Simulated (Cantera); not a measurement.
A freely propagating, adiabatic, planar premixed flame of 8.26 % C2H6, 19.3 % O2, 72.5 % N2, unburnt at 623 K and 790000 Pa; mixture-averaged transport, grid criteria slope 0.08 and curve 0.16, no radiation.

Cantera simulation using GRI-Mech 3.0 (53 species, 325 reactions); the numbers are that mechanism's predictions, not measurements. Burning velocities carry a grid error of a few per cent, more on coarse grids.

x: mole fraction of selected species; z is measured from the peak of heat release.

```
z (mm)   T (K)  u (m/s)   x C2H6      x O2     x CH4     x CO2    x NO2    x N2O
-------  -----  -------  -------  --------  --------  --------  -------  -------
-0.253     624    0.501   0.0823     0.192   6.68e-6   1.35e-6    <1e-8    <1e-8
-0.169     628    0.507   0.0817     0.190   4.62e-5   1.44e-5    <1e-8    <1e-8
-0.127     646    0.525   0.0808     0.187  0.000186   8.70e-5  3.90e-8    <1e-8
-0.0845      ?    0.608   0.0767     0.176  0.000868  0.000672  2.40e-7    <1e-8
-0.0422      ?    0.958   0.0523     0.130   0.00385   0.00507  8.57e-7  2.23e-8
-0.0211      ?     1.31   0.0216    0.0842   0.00686    0.0114  3.56e-7  5.06e-8
0            ?     1.65  0.00190    0.0393   0.00734    0.0203  2.56e-8  7.65e-8
0.0211    2029     1.85  5.88e-5    0.0154   0.00421    0.0281    <1e-8  6.14e-8
0.0422    2116     1.93  1.03e-5   0.00623   0.00250    0.0331    <1e-8  3.73e-8
0.0845    2173     1.98  2.01e-6   0.00138   0.00149    0.0381    <1e-8  1.52e-8
0.169     2193     2.00  4.52e-7  0.000170   0.00108    0.0413    <1e-8    <1e-8
0.338     2196     2.00  1.54e-7   1.00e-5  0.000793    0.0426    <1e-8    <1e-8
0.676     2194     2.00  5.35e-8   7.79e-7  0.000491    0.0426    <1e-8    <1e-8
```

Problem. What belongs in the gaps?

Solution. 
- -0.0845, T (K): 736
- -0.0422, T (K): 1117
- -0.0211, T (K): 1480
- 0, T (K): 1830
